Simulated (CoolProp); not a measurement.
The fluid at 293.15 K and 0.894 MPa is throttled through a valve to 0.0232 MPa with no heat exchange. The same conditions are run with several fluids, on thermodynamics alone (safety and materials aside).

Model: reference Helmholtz-energy equation of state of each fluid (hydrogen sulfide: Lemmon 2006; dry air: Lemmon 2000; sulfur hexafluoride: Guder 2009; CHF3 (R23): Penoncello 2003; oxygen: Schmidt 1985), in CoolProp. Blends and air are pseudo-pure fits.

```
fluid                temperature change (K)  final density (kg/m³)
-------------------  ----------------------  ---------------------
hydrogen sulfide                          …                  0.345
dry air                                -2.0                      …
sulfur hexafluoride                    -9.6                      …
CHF3 (R23)                            -12.6                      …
oxygen                                    …                      …
```

### Question
Complete the blanks.

### Answer

- hydrogen sulfide, temperature change (K): -16.8
- dry air, final density (kg/m³): 0.278
- sulfur hexafluoride, final density (kg/m³): 1.44
- CHF3 (R23), final density (kg/m³): 0.698
- oxygen, temperature change (K): -2.4
- oxygen, final density (kg/m³): 0.307
